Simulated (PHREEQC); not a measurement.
# Spent oxide etchant (model solution)

Dissolve 0.0014 mol/kgw NH4HF2, 0.0013 mol/kgw (NH4)2SiF6 and 0.00044 mol/kgw H2SO4 at 25 °C. Closed to the air; pH follows from the charge balance.

All values are PHREEQC results (ion-association model, wateq4f.dat), not measurements.

### Question
Give the saturation index SI = log(IAP/K) of SiO2(a) (SiO2), Chalcedony (SiO2), Quartz (SiO2), before anything precipitates. Which could form?

### Answer
SiO2(a) -1.23; Chalcedony -0.39; Quartz +0.04. Supersaturated: Quartz. (pH 3.09.)

SiF6-2 is the database's only silicon fluoride.

A positive SI says that a solid can form, not how fast.
